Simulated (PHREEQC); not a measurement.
PHREEQC input (ion-association model, wateq4f.dat):

```
SOLUTION 1
  temp 25
  units mol/kgw
  pH 7 charge
  S(-2) 0.0014
  Na 0.0102
  S(6) 0.0044
  Cl 0.021
  K 0.021
  Br 0.071
  N(-3) 0.071
END
```

Output (species under 1e-10 mol/kgw left out):

```
Initial solution 1.

-----------------------------Solution composition------------------------------

	Elements           Molality       Moles

	Br                7.100e-02   7.100e-02
	Cl                2.100e-02   2.100e-02
	K                 2.100e-02   2.100e-02
	N(-3)             7.100e-02   7.100e-02
	Na                1.020e-02   1.020e-02
	S(-2)             1.400e-03   1.400e-03
	S(6)              4.400e-03   4.400e-03

----------------------------Description of solution----------------------------

                                       pH  =   7.152      Charge balance
                                       pe  =   4.000
                        Activity of water  =   0.997
                 Ionic strength (mol/kgw)  =   1.036e-01
                       Mass of water (kg)  =   1.000e+00
                 Total alkalinity (eq/kg)  =   1.400e-03
                       Temperature (°C)  =  25.00
                  Electrical balance (eq)  =  -3.722e-14
 Percent error, 100*(Cat-|An|)/(Cat+|An|)  =  -0.00
                               Iterations  =   4
                                  Total H  = 1.112978e+02
                                  Total O  = 5.552382e+01

---------------------------------Redox couples---------------------------------

	Redox couple             pe  Eh (volts)

	S(-2)/S(6)          -3.8078     -0.2253

----------------------------Distribution of species----------------------------

                                               Log       Log       Log    mole V
   Species          Molality    Activity  Molality  Activity     Gamma  cm³/mol

   OH-             1.867e-07   1.417e-07    -6.729    -6.849    -0.120     (0)
   H+              8.546e-08   7.041e-08    -7.068    -7.152    -0.084      0.00
   H2O             5.551e+01   9.966e-01     1.744    -0.001     0.000     18.07
Br            7.100e-02
   Br-             7.100e-02   5.532e-02    -1.149    -1.257    -0.108     (0)
Cl            2.100e-02
   Cl-             2.100e-02   1.599e-02    -1.678    -1.796    -0.118     (0)
K             2.100e-02
   K+              2.084e-02   1.587e-02    -1.681    -1.799    -0.118     (0)
   KSO4-           1.642e-04   1.291e-04    -3.785    -3.889    -0.105     (0)
N(-3)         7.100e-02
   NH4+            6.953e-02   5.418e-02    -1.158    -1.266    -0.108     (0)
   NH4SO4-         1.035e-03   8.079e-04    -2.985    -3.093    -0.107     (0)
   NH3             4.385e-04   4.385e-04    -3.358    -3.358     0.000     (0)
Na            1.020e-02
   Na+             1.014e-02   7.916e-03    -1.994    -2.102    -0.108     (0)
   NaSO4-          5.842e-05   4.592e-05    -4.233    -4.338    -0.105     (0)
S(-2)         1.400e-03
   HS-             9.614e-04   7.296e-04    -3.017    -3.137    -0.120     (0)
   H2S             4.386e-04   4.492e-04    -3.358    -3.348     0.010     (0)
   S-2             3.366e-09   1.252e-09    -8.473    -8.903    -0.430     (0)
S(6)          4.400e-03
   SO4-2           3.143e-03   1.158e-03    -2.503    -2.936    -0.434     (0)
   NH4SO4-         1.035e-03   8.079e-04    -2.985    -3.093    -0.107     (0)
   KSO4-           1.642e-04   1.291e-04    -3.785    -3.889    -0.105     (0)
   NaSO4-          5.842e-05   4.592e-05    -4.233    -4.338    -0.105     (0)
   HSO4-           1.024e-08   7.924e-09    -7.990    -8.101    -0.111     (0)

------------------------------Saturation indices-------------------------------

  Phase               SI** log IAP   log K(298 K,   1 atm)

  H2(g)           -22.30    -25.45   -3.15  H2
  H2O(g)           -1.51     -0.00    1.51  H2O
  H2S(g)           -2.35     -3.35   -1.00  H2S
  Halite           -5.48     -3.90    1.58  NaCl
  Mirabilite       -6.04     -7.15   -1.11  Na2SO4:10H2O
  NH3(g)           -5.13     -3.36    1.77  NH3
  O2(g)           -38.58    -41.47   -2.89  O2
  Sulfur           14.12     -0.90  -15.03  S
  Thenardite       -6.96     -7.14   -0.18  Na2SO4

**For a gas, SI = log10(fugacity). Fugacity = pressure * phi / 1 atm.
  For ideal gases, phi = 1.
```

No solid was allowed to form. The polysulfide entries of wateq4f.dat were taken out for this run. Rows of some solids may be left out of the saturation table. The pe isn't typed and stays at its default of 4, so the indices of metals, sulfur and redox gases mean little.
